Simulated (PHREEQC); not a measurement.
0.5 mol of Hematite (Fe2O3) is brought to equilibrium with 1 kg of water, with rising amounts of CdSO4, at 25 °C. O2 is buffered at 0.21 atm. The system is closed to CO2. Solids allowed: Hematite, Cd(OH)2. Others were left out.

All values are PHREEQC results (ion-association model, wateq4f.dat), not measurements.

**Question.** Predict Cd(SO4)2-2 (mol/kgw) at CdSO4 added (mol) = 0.05, 0.0583.

**Answer.** 
```tsv
CdSO4 added (mol)	Cd(SO4)2-2 (mol/kgw)
0.05	0.00465
0.0583	0.00600
```
